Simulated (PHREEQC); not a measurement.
Predominance of As at 25 °C: total As 5e-06 mol/kgw, in an inert sodium salt; pH is set by adding NaOH or an inert acid, and the ionic strength runs from 0.0010 to 0.14 mol/kgw over the map. No CO2 enters from the air. The second axis is pe, inside the stability field of water, with full redox equilibrium. Solids allowed: Arsenolite, As_native. Others were left out.  Each point names the form that holds most of the As.

Computed with PHREEQC (ion-association model, wateq4f.dat).

**Question.** Which form predominates at each of these points? (1) pH 1, pe 5 (Eh 0.30 V); (2) pH 1, pe 16 (Eh 0.95 V); (3) pH 9, pe 0 (Eh 0.00 V); (4) pH 1, pe 0 (Eh 0.00 V); (5) pH 13, pe -3 (Eh -0.18 V); (6) pH 9, pe 5 (Eh 0.30 V); (7) pH 4, pe 11 (Eh 0.65 V).

**Answer.** (1) H3AsO3 (aq); (2) H3AsO4 (aq); (3) HAsO4-2; (4) As_native (solid); (5) AsO4-3; (6) HAsO4-2; (7) H2AsO4-.

Phases and species missing from the database can't appear, and slow reactions may keep a real system off this map.
